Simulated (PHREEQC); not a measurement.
# Acid rinse or clean: speciation

Consider water at 90 °C with 0.063 mol/kgw H2SO4, 0.18 mol/kgw CuSO4 and 0.00063 mol/kgw KCl. Closed to the air; pH follows from the charge balance.

Equilibrium calculation in PHREEQC: ion-association model, wateq4f.dat.

**Question.** Give the saturation index SI = log(IAP/K) of Cu(OH)2 (Cu(OH)2), Chalcanthite (CuSO4:5H2O), before anything precipitates. Which could form?

**Answer.** Cu(OH)2 -4.42; Chalcanthite -1.13. All of them are undersaturated. (pH 1.92.)

Constants without temperature data keep their 25 °C values here.
